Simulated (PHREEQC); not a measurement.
PHREEQC input (ion-association model, phreeqc.dat):

```
SOLUTION 1
  temp 83
  units mol/kgw
  pH 7 charge
  Cl 0.31
  Li 0.31
  B 0.00056
END
```

Output:

```
Initial solution 1.

-----------------------------Solution composition------------------------------

	Elements           Molality       Moles

	B                 5.600e-04   5.600e-04
	Cl                3.100e-01   3.100e-01
	Li                3.100e-01   3.100e-01

----------------------------Description of solution----------------------------

                                       pH  =   5.952      Charge balance
                                       pe  =   4.000
    Specific Conductance (µS/cm,  83°C)  = 67871
                        Density (g/cm³)  =   0.97789
                               Volume (L)  =   1.03608
                        Activity of water  =   0.989
                 Ionic strength (mol/kgw)  =   3.100e-01
                       Mass of water (kg)  =   1.000e+00
                 Total alkalinity (eq/kg)  =   1.919e-17
                       Temperature (°C)  =  83.00
                  Electrical balance (eq)  =  -1.837e-16
 Percent error, 100*(Cat-|An|)/(Cat+|An|)  =  -0.00
                               Iterations  =   5
                                  Total H  = 1.110141e+02
                                  Total O  = 5.550790e+01

----------------------------Distribution of species----------------------------

                                               Log       Log       Log    mole V
   Species          Molality    Activity  Molality  Activity     Gamma  cm³/mol

   H+              1.470e-06   1.118e-06    -5.833    -5.952    -0.119      0.00
   OH-             4.057e-07   2.602e-07    -6.392    -6.585    -0.193     -3.60
   H2O             5.551e+01   9.895e-01     1.744    -0.005     0.000     18.58
B             5.600e-04
   H3BO3           5.589e-04   6.003e-04    -3.253    -3.222     0.031     41.83
   H2BO3-          1.064e-06   7.494e-07    -5.973    -6.125    -0.152     (0)
Cl            3.100e-01
   Cl-             3.100e-01   2.025e-01    -0.509    -0.693    -0.185     18.03
H(0)          1.016e-23
   H2              5.082e-24   5.458e-24   -23.294   -23.263     0.031     28.57
Li            3.100e-01
   Li+             3.100e-01   2.193e-01    -0.509    -0.659    -0.150     -1.85
O(0)          1.193e-30
   O2              5.963e-31   6.404e-31   -30.225   -30.194     0.031     33.28

------------------------------Saturation indices-------------------------------

  Phase               SI** log IAP   log K(356 K,   1 atm)

  H2(g)           -20.14    -23.26   -3.13  H2
  H2O(g)           -0.29     -0.00    0.28  H2O
  O2(g)           -27.09    -30.19   -3.11  O2

**For a gas, SI = log10(fugacity). Fugacity = pressure * phi / 1 atm.
  For ideal gases, phi = 1.
```

This is a speciation only: nothing precipitates in the calculation. Species that the database lacks are ignored. Away from 25 °C the constants follow the database's enthalpies or fits; those with neither stay at their 25 °C values. Rows of some solids may be left out of the saturation table. The pe isn't typed and stays at its default of 4, so the indices of metals, sulfur and redox gases mean little. Solids whose constants lack an enthalpy keep their 25 °C log K in the table.
